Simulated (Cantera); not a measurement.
Charge: 1 mol c-C4F8, 0.12 mol Si, 0.13 mol H2, equilibrated at 2748 K and 0.100 bar.

Method: chemical equilibrium by Gibbs-energy minimisation in Cantera with the NASA 1993 tables (ideal gas, pure condensed phases). Candidate condensed phases: C, C6H6, C7H8, C8H18, Si, SiC; 113 gas species. The feed counts by its element totals alone. The tables' values for SiF3, C2F4 are old estimates; treat these amounts as uncertain. Gases not in the tables: C2F6 and larger saturated fluorocarbons. Rates play no part.

Base state: CF2 0.434, F 0.431, HF 0.0516, CF 0.0281, SiF4 0.0235, CF4 0.0202, CF3 0.0107, SiF3 0.000343 (mole fractions); condensed: C(graphite).

Q: What changes in the equilibrium state with this change: H2 from 0.13 to 0.35 mol?

A: 
| species | before | after |
|---|---|---|
| F | 0.431 | 0.407 |
| CF2 | 0.434 | 0.386 |
| HF | 0.0516 | 0.133 |
| CF4 | 0.0202 | 0.0160 |
| CF3 | 0.0107 | 0.00897 |
| CF | 0.0281 | 0.0265 |
| SiF4 | 0.0235 | 0.0224 |
| H | 2.07e-5 | 5.67e-5 |
| C2F4 | 1.11e-5 | 8.76e-6 |
| C2F2 | 0.000112 | 9.92e-5 |
| SiF3 | 0.000343 | 0.000348 |
| C2 | 1.59e-5 | 1.59e-5 |
| C(graphite), mol | 1.51 | 1.69 |
The tables' values for SiF3 are old estimates; treat these amounts as uncertain.

Q: What changes in the equilibrium state with this change: temperature from 2748 K to 1150 K?

A: 
| species | before | after |
|---|---|---|
| CF4 | 0.0202 | 0.827 |
| HF | 0.0516 | 0.118 |
| SiF4 | 0.0235 | 0.0547 |
| CF2 | 0.434 | 1.30e-7 |
| F | 0.431 | 4.70e-9 |
| CF | 0.0281 | <1e-9 |
| CF3 | 0.0107 | 1.88e-7 |
| SiF3 | 0.000343 | <1e-9 |
| C3 | 0.000164 | <1e-9 |
| C(graphite), mol | 1.51 | 2.19 |

Q: What changes in the equilibrium state with this change: c-C4F8 replaced by CF4?

A: 
| species | before | after |
|---|---|---|
| F | 0.431 | 0.465 |
| CF2 | 0.434 | 0.340 |
| HF | 0.0516 | 0.101 |
| SiF4 | 0.0235 | 0.0459 |
| CF | 0.0281 | 0.0204 |
| CF3 | 0.0107 | 0.00903 |
| CF4 | 0.0202 | 0.0184 |
| C3 | 0.000164 | 5.05e-5 |
| C2 | 1.59e-5 | 7.23e-6 |
| C2F2 | 0.000112 | 5.89e-5 |
| C(graphite), mol | 1.51 | 0 |
The tables' values for SiF3 are old estimates; treat these amounts as uncertain.
